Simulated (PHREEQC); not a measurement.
Ca(OH)2 is added in steps, without added water, to 1 kg of water holding 0.033 mol/kgw Pb(NO3)2, 0.0025 mol/kgw NiCl2 and 0.00014 mol/kgw NaF, at 20 °C. Oxygen is held at 0.21 atm. The system is closed to CO2. The run lets Fluorite, PbF2, Matlockite, Portlandite, Pb(OH)2, Cotunnite, Laurionite, Ni(OH)2, Halite precipitate or redissolve, and no other solid.

Base run: PHREEQC, ion-association model, wateq4f.dat. Each further column changes one thing. The table gives pH.

```
Ca(OH)2 added (mol)   base  Pb(NO3)2 replaced by Ni(NO3)2 at the same molality  Pb(NO3)2 left out  0.024 mol/kgw H2SO4 added
-------------------  -----  --------------------------------------------------  -----------------  -------------------------
0                     4.67                                                5.96               6.41                          …
0.0038                5.21                                                6.18              11.51                       1.47
0.00855               5.25                                                6.21              12.14                       1.59
0.01235               5.29                                                   …              12.34                       1.72
0.0171                5.35                                                6.30              12.49                       1.95
0.0209                5.41                                                6.35              12.57                       2.30
0.02565               5.52                                                6.43              12.64                       5.16
0.02945               5.68                                                6.54              12.64                       5.32
0.0342                6.87                                                6.87              12.64                          …
0.038                11.62                                               11.62              12.64                       6.20
```

Q: Complete the blanks.

A: 
- 0, 0.024 mol/kgw H2SO4 added: 1.40
- 0.01235, Pb(NO3)2 replaced by Ni(NO3)2 at the same molality: 6.25
- 0.0342, 0.024 mol/kgw H2SO4 added: 5.93

The database's Ni(OH)2 is the aged solid; a fresh precipitate is more soluble. The database's Pb(OH)2 solid is less soluble than what usually precipitates.  Solids allowed in the column 'Pb(NO3)2 replaced by Ni(NO3)2 at the same molality': Fluorite, Portlandite, Ni(OH)2, Halite. Solids allowed in the column 'Pb(NO3)2 left out': Fluorite, Portlandite, Ni(OH)2, Halite. Solids allowed in the column '0.024 mol/kgw H2SO4 added': Gypsum, Fluorite, PbF2, Matlockite, Portlandite, Pb(OH)2, Anglesite, Cotunnite, Laurionite, Larnakite, Ni(OH)2, Ni4(OH)6SO4, Halite, Mirabilite, Morenosite.
